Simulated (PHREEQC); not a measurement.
PHREEQC input (ion-association model, wateq4f.dat):

```
SOLUTION_SPECIES
  PO4-3 + 3H+ = H3PO4  # constants of phreeqc.dat
    -log_k 21.721
    -delta_h -10.1 kJ
SOLUTION 1
  temp 25
  units mmol/kgw
  pH 7 charge
  P 0.31
  K 0.31
  Cl 2.5
END
```

Output (species under 1e-12 mol/kgw left out):

```
Initial solution 1.

-----------------------------Solution composition------------------------------

	Elements           Molality       Moles

	Cl                2.500e-03   2.500e-03
	K                 3.100e-04   3.100e-04
	P                 3.100e-04   3.100e-04

----------------------------Description of solution----------------------------

                                       pH  =   2.638      Charge balance
                                       pe  =   4.000
                        Activity of water  =   1.000
                 Ionic strength (mol/kgw)  =   2.735e-03
                       Mass of water (kg)  =   1.000e+00
                 Total alkalinity (eq/kg)  =  -2.500e-03
                       Temperature (°C)  =  25.00
                  Electrical balance (eq)  =  -1.075e-18
 Percent error, 100*(Cat-|An|)/(Cat+|An|)  =  -0.00
                               Iterations  =   9
                                  Total H  = 1.110156e+02
                                  Total O  = 5.550746e+01

----------------------------Distribution of species----------------------------

                                               Log       Log       Log    mole V
   Species          Molality    Activity  Molality  Activity     Gamma  cm³/mol

   H+              2.425e-03   2.299e-03    -2.615    -2.638    -0.023      0.00
   OH-             4.613e-12   4.353e-12   -11.336   -11.361    -0.025     (0)
   H2O             5.551e+01   9.999e-01     1.744    -0.000     0.000     18.07
Cl            2.500e-03
   Cl-             2.500e-03   2.360e-03    -2.602    -2.627    -0.025     (0)
K             3.100e-04
   K+              3.100e-04   2.926e-04    -3.509    -3.534    -0.025     (0)
   KHPO4-          3.618e-12   3.420e-12   -11.442   -11.466    -0.024     (0)
P             3.100e-04
   H2PO4-          2.349e-04   2.220e-04    -3.629    -3.654    -0.024     (0)
   H3PO4           7.512e-05   7.517e-05    -4.124    -4.124     0.000     (0)
   HPO4-2          7.518e-09   5.996e-09    -8.124    -8.222    -0.098     (0)
   KHPO4-          3.618e-12   3.420e-12   -11.442   -11.466    -0.024     (0)

------------------------------Saturation indices-------------------------------

  Phase               SI** log IAP   log K(298 K,   1 atm)

  H2(g)           -13.28    -16.43   -3.15  H2
  H2O(g)           -1.51     -0.00    1.51  H2O
  O2(g)           -56.63    -59.53   -2.89  O2

**For a gas, SI = log10(fugacity). Fugacity = pressure * phi / 1 atm.
  For ideal gases, phi = 1.
```

No solid was allowed to form. Complexes and solids missing from the database can't appear. H3PO4, which wateq4f.dat lacks, is added to it with the constant of phreeqc.dat. Rows of some solids may be left out of the saturation table. The pe isn't typed and stays at its default of 4, so the indices of metals, sulfur and redox gases mean little.
